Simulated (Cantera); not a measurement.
A closed system holds: 1 mol CHF3, 0.25 mol HCl, held at 1100 K and 1.33 mbar.

Method: chemical equilibrium by Gibbs-energy minimisation in Cantera with the NASA 1993 tables (ideal gas, pure condensed phases). Candidate condensed phases: C, C6H6, C7H8, C8H18; 118 gas species. Gases not in the tables: C2F6 and larger saturated fluorocarbons. Equilibrium is a limit: real reactors are often held back by kinetics, nucleation or transport.

Base state: HF 0.606, CF4 0.270, HCl 0.0991, Cl2 0.0174, Cl 0.00548, CClF3 0.00158, CCl2F2 1.05e-5 (mole fractions); condensed: C(graphite).

**Question.** What changes in the equilibrium state with this change: HCl from 0.25 to 0.011 mol?

**Answer.** 
```tsv
species	before	after
HF	0.606	0.662
CF4	0.270	0.331
HCl	0.0991	0.00666
Cl2	0.0174	7.28e-5
CCl2F2	1.05e-5	4.84e-8
Cl	0.00548	0.000354
CClF3	0.00158	0.000119
C(graphite), mol	0.518	0.500
```

**Question.** What changes in the equilibrium state with this change: temperature from 1100 K to 3373 K?

**Answer.** 
| species | before | after |
|---|---|---|
| F | 2.01e-8 | 0.535 |
| H | <1e-9 | 0.192 |
| C | <1e-9 | 0.113 |
| HF | 0.606 | 0.0631 |
| CF4 | 0.270 | <1e-9 |
| C3 | <1e-9 | 0.0161 |
| CF | <1e-9 | 0.0155 |
| C2 | <1e-9 | 0.0139 |
| Cl2 | 0.0174 | 1.21e-8 |
| HCl | 0.0991 | 0.000102 |
| Cl | 0.00548 | 0.0511 |
| CClF3 | 0.00158 | <1e-9 |
| H2 | <1e-9 | 0.000256 |
| C2H | <1e-9 | 0.000138 |
| C4 | <1e-9 | 1.79e-5 |
| CH | <1e-9 | 1.71e-5 |
| C(graphite), mol | 0.518 | 0 |
